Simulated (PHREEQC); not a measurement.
Dissolve 2 mol/kgw LiCl, 0.0028 mol/kgw Na2B4O7 and 2.7e-05 mol/kgw H4SiO4 at 25 °C. Closed to the air; pH follows from the charge balance.

Equilibrium calculation in PHREEQC: Pitzer model, pitzer.dat.

Each row changes one thing in this solution. Precipitation was switched off in this run.

| case | pH | B(OH)3 (mol/kgw) | B(OH)4- (mol/kgw) | B3O3(OH)4- (mol/kgw) | SI of Boric_acid,s (B(OH)3) | SI of Halite (NaCl) |
|---|---|---|---|---|---|---|
| as made | 8.39 | 0.00559 | 0.00557 | 1.13e-5 | -2.07 | -3.74 |
| diluted 10-fold with water | 8.99 | 0.000576 | 0.000544 | 9.46e-9 | -3.19 | -5.79 |
| diluted 5-fold with water | ___ | 0.00114 | 0.00110 | 7.62e-8 | -2.88 | ___ |
| 0.027 mol/kgw HBr added | 1.45 | 0.0112 | ___ | 1.06e-11 | -1.76 | -3.74 |
| H4SiO4 left out | 8.39 | 0.00558 | 0.00557 | 1.13e-5 | -2.07 | -3.74 |
| 0.37 mol/kgw Na2SO4 added | 8.37 | 0.00559 | 0.00557 | 1.15e-5 | -2.12 | -1.66 |
| diluted 2-fold with water | 8.69 | 0.00281 | 0.00278 | 1.26e-6 | -2.44 | -4.43 |

Task: What belongs in the gaps?

Result: 
- diluted 5-fold with water, pH: 8.90
- diluted 5-fold with water, SI of Halite (NaCl): -5.22
- 0.027 mol/kgw HBr added, B(OH)4- (mol/kgw): 1.28e-9

Complexes and solids missing from the database can't appear. In brines, pH and single-ion activities rest on the MacInnes convention.
